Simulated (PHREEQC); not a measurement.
1.2 g of hydrous ferric oxide (600 m²/g; 0.2 weak and 0.005 strong sites per Fe, Dzombak-Morel constants, diffuse double layer) in 1 kg of water with 0.05 mol/kgw of an inert sodium salt and 0.0053 mol/kgw BaCl2, at 25 °C; the pH is set by adding NaOH or the inert anion's acid. Oxygen is held at 0.21 atm. CO2 from the air is kept out. No solid was allowed to form.

Base run: PHREEQC, ion-association model, wateq4f.dat. Each further column changes one thing. The table gives surface potential ψ (mV).

| pH | base | background salt from 0.05 to 0.005 mol/kgw | oxide from 1.2 to 6 g/kgw | 0.0075 mol/kgw CuSO4 added |
|---|---|---|---|---|
| 4 | 154 | 174 | 153 | 66 |
| 4.5 | 145 | 161 | 144 | 69 |
| 5 | 131 | 145 | 131 | 80 |
| 5.5 | 116 | 126 | 115 | 94 |
| 6 | 98 | 106 | 97 | 103 |
| 6.5 | 78 | 85 | 78 | 108 |
| 7 | 58 | 62 | 58 | 109 |
| 7.5 | 35 | 37 | 35 | 108 |
| 8 | 11 | 12 | 11 | 104 |
| 8.5 | -10 | -9 | -11 | 95 |
| 9 | -22 | -20 | -25 | 79 |
| 9.5 | -26 | -23 | -36 | 56 |
| 10 | -27 | -24 | -47 | 29 |

 In at least one series the solution becomes supersaturated in solids that the run did not let form, among them Barite, Cu(OH)2, Brochantite, Antlerite, Atacamite. The database's constant for dissolved Cu(OH)2 is higher than later reviews accept.
